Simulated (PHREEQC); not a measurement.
Solution (60 °C): 0.00023 mol/kgw Sr(OH)2, 0.00015 mol/kgw CuSO4 and 0.21 mol/kgw BaBr2. Closed to the air; pH follows from the charge balance.

Equilibrium calculation in PHREEQC: ion-association model, wateq4f.dat.

Precipitation was switched off in this run.

Question: What pH, activity of water does the model give?

Answer: pH 9.01; activity of water 0.989.

Question: In which forms is S present?

Answer: BaSO4 74 %, SO4-2 26 % of the S.

Examples of supersaturated solids here: Barite, Cu(OH)2. Others may be too. Constants without temperature data keep their 25 °C values here. The database's constant for dissolved Cu(OH)2 is higher than later reviews accept.
